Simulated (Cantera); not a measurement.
A perfectly stirred reactor is fed with C2H4 : O2 : N2 = 1 : 3.9 : 14.6 (molar parts), at 0.590 bar; it is adiabatic with a 425 K inlet, and is followed from long to short residence time, starting on the burning branch (τ in s: 0.058, 0.024, 0.01, 0.0042, 0.0018, 0.00074, 0.00031, 0.00013, 5.5e-05, 2.3e-05, 9.6e-06, 4e-06).

Model: GRI-Mech 3.0 (53 species, 325 reactions), integrated in Cantera. GRI-Mech 3.0 was tuned for natural gas; its chemistry of ethylene as a main component is partial and can be far from experiment.

One state of this run: T (K) = 2131; x C2H4 = 5.35e-6; x O2 = 0.0485; x H = 0.000858; x H2O2 = 6.25e-8; x CH2 = 1.90e-7. x: mole fraction; the columns are a selection and need not sum to one.

Question: Which value of τ (s) does it belong to?
A. 9.6e-6
B. 0.024
C. 0.010
D. 0.00013

Answer: B, 0.024
